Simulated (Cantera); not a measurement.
Input: 1 mol SiHCl₃, a varied amount of C₃H₈, 2.7 mol H₂, at 15.0 mbar.

Points: T (K) = 973, 1173, 1373, 1573, 1773, 1973, 2173, 2373, 2573; n(C3H8) (mol) = 0.0065, 0.01, 0.016, 0.025, 0.039, 0.062, 0.097, 0.15, 0.24, 0.37, 0.59.

Cantera's Mixture.equilibrate('TP', solver="vcs", rtol=1e-11, max_steps=5000) on the NASA tables stopped like this:

```
ERROR: FAILURE its = 5001!

*******************************************************************************
CanteraError thrown by MultiPhase::equilibrate:
VCS solver failed. Return code: -1
*******************************************************************************
```

Question: What got this run through?

Answer: Several could match; the one computed here: The failure is numerical, not chemical. The same input converged with solver="gibbs", rtol=1e-10, max_steps=50000, and the result passed a check of the equilibrium conditions:
```
    973     0.0065  Si(cr) + SiC(b)
    973       0.01  Si(cr) + SiC(b)
    973      0.016  Si(cr) + SiC(b)
    973      0.025  Si(cr) + SiC(b)
    973      0.039  Si(cr) + SiC(b)
    973      0.062  Si(cr) + SiC(b)
    973      0.097  SiC(b)
    973       0.15  SiC(b)
    973       0.24  C(gr) + SiC(b)
    973       0.37  C(gr) + SiC(b)
    973       0.59  C(gr) + SiC(b)
   1173     0.0065  Si(cr) + SiC(b)
   1173       0.01  Si(cr) + SiC(b)
   1173      0.016  Si(cr) + SiC(b)
   1173      0.025  Si(cr) + SiC(b)
   1173      0.039  Si(cr) + SiC(b)
   1173      0.062  Si(cr) + SiC(b)
   1173      0.097  SiC(b)
   1173       0.15  SiC(b)
   1173       0.24  SiC(b)
   1173       0.37  C(gr) + SiC(b)
   1173       0.59  C(gr) + SiC(b)
   1373     0.0065  Si(cr) + SiC(b)
   1373       0.01  Si(cr) + SiC(b)
   1373      0.016  Si(cr) + SiC(b)
   1373      0.025  Si(cr) + SiC(b)
   1373      0.039  SiC(b)
   1373      0.062  SiC(b)
   1373      0.097  SiC(b)
   1373       0.15  SiC(b)
   1373       0.24  SiC(b)
   1373       0.37  C(gr) + SiC(b)
   1373       0.59  C(gr) + SiC(b)
   1573     0.0065  SiC(b)
   1573       0.01  SiC(b)
   1573      0.016  SiC(b)
   1573      0.025  SiC(b)
   1573      0.039  SiC(b)
   1573      0.062  SiC(b)
   1573      0.097  SiC(b)
   1573       0.15  SiC(b)
   1573       0.24  SiC(b)
   1573       0.37  C(gr) + SiC(b)
   1573       0.59  C(gr) + SiC(b)
   1773     0.0065  SiC(b)
   1773       0.01  SiC(b)
   1773      0.016  SiC(b)
   1773      0.025  SiC(b)
   1773      0.039  SiC(b)
   1773      0.062  SiC(b)
   1773      0.097  SiC(b)
   1773       0.15  SiC(b)
   1773       0.24  SiC(b)
   1773       0.37  C(gr) + SiC(b)
   1773       0.59  C(gr) + SiC(b)
   1973     0.0065  SiC(b)
   1973       0.01  SiC(b)
   1973      0.016  SiC(b)
   1973      0.025  SiC(b)
   1973      0.039  SiC(b)
   1973      0.062  SiC(b)
   1973      0.097  SiC(b)
   1973       0.15  SiC(b)
   1973       0.24  SiC(b)
   1973       0.37  C(gr) + SiC(b)
   1973       0.59  C(gr) + SiC(b)
   2173     0.0065  SiC(b)
   2173       0.01  SiC(b)
   2173      0.016  SiC(b)
   2173      0.025  SiC(b)
   2173      0.039  SiC(b)
   2173      0.062  SiC(b)
   2173      0.097  SiC(b)
   2173       0.15  SiC(b)
   2173       0.24  C(gr) + SiC(b)
   2173       0.37  C(gr) + SiC(b)
   2173       0.59  C(gr) + SiC(b)
   2373     0.0065  gas only
   2373       0.01  gas only
   2373      0.016  SiC(b)
   2373      0.025  SiC(b)
   2373      0.039  SiC(b)
   2373      0.062  SiC(b)
   2373      0.097  SiC(b)
   2373       0.15  SiC(b)
   2373       0.24  C(gr) + SiC(b)
   2373       0.37  C(gr) + SiC(b)
   2373       0.59  C(gr) + SiC(b)
   2573     0.0065  gas only
   2573       0.01  gas only
   2573      0.016  gas only
   2573      0.025  gas only
   2573      0.039  gas only
   2573      0.062  gas only
   2573      0.097  gas only
   2573       0.15  C(gr)
   2573       0.24  C(gr)
   2573       0.37  C(gr)
   2573       0.59  C(gr)
```

The gas is ideal and each condensed phase is pure. Mutual solubility and eutectic melting of coexisting phases are not modelled. The tables' values for SiCl3 are old estimates.
